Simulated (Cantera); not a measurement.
Charge: 1 mol CHF3, 0.047 mol CH4, equilibrated at 2002 °C and 60.0 Pa.

Method: chemical equilibrium by Gibbs-energy minimisation in Cantera with the NASA 1993 tables (ideal gas, pure condensed phases). Candidate condensed phases: C, C6H6, C7H8, C8H18; 95 gas species. Equilibrium is a limit: real reactors are often held back by kinetics, nucleation or transport.

Base state: F 0.474, HF 0.431, CF2 0.0862, CF 0.00720, CF4 0.000664, CF3 0.000392, H 0.000120, C3 1.75e-5 (mole fractions); condensed: C(graphite).

**Question.** What changes in the equilibrium state with this change: pressure from 60.0 Pa to 2.50 Pa?

**Answer.** 
```json
[
 {"species": "F", "before": "0.474", "after": "0.588"},
 {"species": "HF", "before": "0.431", "after": "0.395"},
 {"species": "CF", "before": "0.00720", "after": "0.00893"},
 {"species": "CF2", "before": "0.0862", "after": "0.00551"},
 {"species": "CF4", "before": "0.000664", "after": "1.13e-7"},
 {"species": "CF3", "before": "0.000392", "after": "1.29e-6"},
 {"species": "C2", "before": "1.54e-6", "after": "3.71e-5"},
 {"species": "C", "before": "9.24e-6", "after": "0.000222"},
 {"species": "C3", "before": "1.75e-5", "after": "0.000419"},
 {"species": "C(graphite), mol", "before": "0.787", "after": "0.999"}
]
```
